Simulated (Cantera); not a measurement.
**Reactions in the system H-N-O-V**

Source: NASA polynomial tables (part measured, part estimated), evaluated in Cantera. Values are per mole of reaction as written; species without (g) are pure solids or liquids, kept so even where they would boil at 1 bar. VO: taken at fixed stoichiometry.

V2O5 + 3 NH3(g) ⇌ 2 VO + 9 H(g) + 3 NO(g)

```json
[
 {"T (K)": "1023", "ΔH° (kJ)": "3055.8", "ΔS° (J/K)": "1076.4", "ΔG° (kJ)": "1954.7", "log10 K": "-99.80", "condensed phases": "V2O5(l), VO(s)"},
 {"T (K)": "1173", "ΔH° (kJ)": "3063.1", "ΔS° (J/K)": "1083.0", "ΔG° (kJ)": "1792.7", "log10 K": "-79.83", "condensed phases": "V2O5(l), VO(s)"},
 {"T (K)": "1323", "ΔH° (kJ)": "3069.9", "ΔS° (J/K)": "1088.5", "ΔG° (kJ)": "1629.8", "log10 K": "-64.35", "condensed phases": "V2O5(l), VO(s)"},
 {"T (K)": "1473", "ΔH° (kJ)": "3076.4", "ΔS° (J/K)": "1093.2", "ΔG° (kJ)": "1466.2", "log10 K": "-51.99", "condensed phases": "V2O5(l), VO(s)"},
 {"T (K)": "1623", "ΔH° (kJ)": "3082.8", "ΔS° (J/K)": "1097.3", "ΔG° (kJ)": "1301.9", "log10 K": "-41.90", "condensed phases": "V2O5(l), VO(s)"},
 {"T (K)": "1773", "ΔH° (kJ)": "3089.0", "ΔS° (J/K)": "1101.0", "ΔG° (kJ)": "1137.0", "log10 K": "-33.50", "condensed phases": "V2O5(l), VO(s)"},
 {"T (K)": "1923", "ΔH° (kJ)": "3095.3", "ΔS° (J/K)": "1104.4", "ΔG° (kJ)": "971.6", "log10 K": "-26.39", "condensed phases": "V2O5(l), VO(s)"},
 {"T (K)": "2073", "ΔH° (kJ)": "3210.0", "ΔS° (J/K)": "1160.1", "ΔG° (kJ)": "805.2", "log10 K": "-20.29", "condensed phases": "V2O5(l), VO(l)"},
 {"T (K)": "2223", "ΔH° (kJ)": "3211.8", "ΔS° (J/K)": "1160.9", "ΔG° (kJ)": "631.1", "log10 K": "-14.83", "condensed phases": "V2O5(l), VO(l)"}
]
```
